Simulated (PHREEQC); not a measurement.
Predominance of As at 25 °C: total As 0.004 mol/kgw, in an inert sodium salt; pH is set by adding NaOH or an inert acid, and the ionic strength runs from 0.022 to 0.18 mol/kgw over the map. No CO2 enters from the air. The second axis is pe, inside the stability field of water, with full redox equilibrium. Only these solids could form: Arsenolite, As_native.  Each point names the form that holds most of the As.

Computed with PHREEQC (ion-association model, wateq4f.dat).

**Question.** At pe = 17, how does the predominant form change with pH (grid from 1 to 3, step 1)?

**Answer.** H3AsO4 (aq) at pH 1 to 2; H2AsO4- at pH 3.

**Question.** At pe = 12.5, how does the predominant form change with pH (grid from 1 to 7, step 1)?

**Answer.** H3AsO4 (aq) at pH 1 to 2; H2AsO4- at pH 3 to 6; HAsO4-2 at pH 7.

Phases and species missing from the database can't appear, and slow reactions may keep a real system off this map.
